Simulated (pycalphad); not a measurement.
## Phase fractions of Cu-55.2Mg-10.75Si (wt.%)

All values are pycalphad results on the COST 507 light-alloy database (1999) (1 atm), not direct measurements. These are 1990s assessments: newer ones move some temperatures and phases. Phase fractions are per mole of atoms. Diffusion is slow at the low end, where real alloys seldom reach equilibrium.

```tsv
T (°C)	LIQUID	MG2SI	CUMG2	HCP_A3
817	1.000	-	-	-
737	0.875	0.125	-	-
657	0.792	0.208	-	-
577	…	…	-	-
497	0.364	0.338	0.297	-
417	-	0.360	0.504	0.136
337	-	0.360	0.504	0.136
257	-	0.360	0.504	0.136
177	-	0.360	0.504	0.136
97	-	0.360	0.504	0.136
```

**Question.** Complete the blanks.

**Answer.** 
- 577, LIQUID: 0.735
- 577, MG2SI: 0.265

Database names, with the compositions (at.%) that they take in these runs: MG2SI: Mg 67 Si 33; CUMG2: Mg 67 Cu 33. HCP_A3 is hcp.
